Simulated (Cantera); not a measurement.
An isothermal, constant-pressure homogeneous reactor starts with C₂H₆ : O₂ : N₂ = 0.015 : 0.0021 : 1 (molar parts), equivalence ratio 25, at 1325 K and 5.23 atm. Integrator tolerance rtol = 1e-08.

Computed with Cantera and GRI-Mech 3.0 (53 species, 325 reactions). GRI-Mech 3.0 stops at C3 and has no aromatics, soot or wall deposition, so with more carbon than oxygen in the feed, carbon stays in small species such as C2H2 where larger ones or solid carbon would form.

Q: What does this change do: pressure from 5.23 atm to 1.00 atm?

A: 
```json
[
 {"quantity": "x(C₂H₆) at 10.0 s", "before": "5.32e-6 (gas-phase equilibrium 1.77e-6)", "after": "5.36e-7 (gas-phase equilibrium 1.38e-7)"},
 {"quantity": "x(O₂) at 10.0 s", "before": "<1e-12 (gas-phase equilibrium <1e-12)", "after": "1.42e-12 (gas-phase equilibrium <1e-12)"},
 {"quantity": "x(C₂H₄) at 10.0 s", "before": "0.00175 (gas-phase equilibrium 0.000376)", "after": "0.000548 (gas-phase equilibrium 0.000123)"},
 {"quantity": "x(NO) at 10.0 s", "before": "<1e-12 (gas-phase equilibrium <1e-12)", "after": "7.04e-10 (gas-phase equilibrium <1e-12)"},
 {"quantity": "x(HCN) at 10.0 s", "before": "7.22e-9 (gas-phase equilibrium 0.0158)", "after": "2.86e-8 (gas-phase equilibrium 0.0186)"},
 {"quantity": "x(H) at 10.0 s", "before": "1.24e-7 (gas-phase equilibrium 1.08e-7)", "after": "2.56e-7 (gas-phase equilibrium 2.74e-7)"},
 {"quantity": "x(CH₂CO) at 10.0 s", "before": "6.78e-8 (gas-phase equilibrium 3.47e-9)", "after": "7.27e-8 (gas-phase equilibrium 8.66e-10)"}
]
```

Q: What does this change do: temperature 1325 to 1000 K?

A: 
| quantity | before | after |
|---|---|---|
| x(C₂H₆) at 10.0 s | 5.32e-6 (gas-phase equilibrium 1.77e-6) | 0.00201 (gas-phase equilibrium 3.14e-5) |
| x(O₂) at 10.0 s | <1e-12 (gas-phase equilibrium <1e-12) | <1e-12 (gas-phase equilibrium <1e-12) |
| x(C₂H₄) at 10.0 s | 0.00175 (gas-phase equilibrium 0.000376) | 0.0114 (gas-phase equilibrium 0.00112) |
| x(NO) at 10.0 s | <1e-12 (gas-phase equilibrium <1e-12) | <1e-12 (gas-phase equilibrium <1e-12) |
| x(HCN) at 10.0 s | 7.22e-9 (gas-phase equilibrium 0.0158) | <1e-12 (gas-phase equilibrium 0.00365) |
| x(H) at 10.0 s | 1.24e-7 (gas-phase equilibrium 1.08e-7) | 2.35e-9 (gas-phase equilibrium 4.40e-11) |
| x(CH₂CO) at 10.0 s | 6.78e-8 (gas-phase equilibrium 3.47e-9) | 2.96e-6 (gas-phase equilibrium 1.85e-9) |
